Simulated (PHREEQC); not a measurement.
Part of a PHREEQC output (ion-association model, wateq4f.dat) (species under 1e-09 mol/kgw left out):

```
Initial solution 1.

-----------------------------Solution composition------------------------------

	Elements           Molality       Moles

	Li                1.800e-03   1.800e-03
	Si                1.600e-03   1.600e-03

----------------------------Description of solution----------------------------

                                       pH  =  10.601      Charge balance
                                       pe  =   4.000
                        Activity of water  =   1.000
                 Ionic strength (mol/kgw)  =   1.804e-03
                       Mass of water (kg)  =   1.000e+00
                 Total alkalinity (eq/kg)  =   1.800e-03
                       Temperature (°C)  =  25.00
                  Electrical balance (eq)  =  -4.098e-13
 Percent error, 100*(Cat-|An|)/(Cat+|An|)  =  -0.00
                               Iterations  =   6
                                  Total H  = 1.110179e+02
                                  Total O  = 5.551304e+01

----------------------------Distribution of species----------------------------

                                               Log       Log       Log    mole V
   Species          Molality    Activity  Molality  Activity     Gamma  cm³/mol

   OH-             4.185e-04   3.990e-04    -3.378    -3.399    -0.021     (0)
   H2O             5.551e+01   9.999e-01     1.744    -0.000     0.000     18.07
Li            1.800e-03
   Li+             1.800e-03   1.719e-03    -2.745    -2.765    -0.020     (0)
Si            1.600e-03
   H3SiO4-         1.373e-03   1.310e-03    -2.862    -2.883    -0.021     (0)
   H4SiO4          2.227e-04   2.228e-04    -3.652    -3.652     0.000     (0)
   H2SiO4-2        4.275e-06   3.551e-06    -5.369    -5.450    -0.081     (0)

------------------------------Saturation indices-------------------------------

  Phase               SI** log IAP   log K(298 K,   1 atm)

  Chalcedony       -0.10     -3.65   -3.55  SiO2
  Cristobalite     -0.06     -3.65   -3.59  SiO2
  H2(g)           -29.20    -32.35   -3.15  H2
  H2O(g)           -1.51     -0.00    1.51  H2O
  O2(g)           -24.79    -27.68   -2.89  O2
  Quartz            0.33     -3.65   -3.98  SiO2
  Silicagel        -0.63     -3.65   -3.02  SiO2
  SiO2(a)          -0.94     -3.65   -2.71  SiO2

**For a gas, SI = log10(fugacity). Fugacity = pressure * phi / 1 atm.
  For ideal gases, phi = 1.
```

### Question
What share of the Si does its main species hold, and what mean charge does dissolved Si carry?

### Answer
H3SiO4- holds 86 % of the Si; over all its species the charge per Si is -0.86.

No solid was allowed to form. The solution is supersaturated, for example in Quartz (slow to form), so a real one may precipitate; this is no full list. Rows of some solids may be left out of the saturation table. The pe isn't typed and stays at its default of 4, so the indices of metals, sulfur and redox gases mean little.
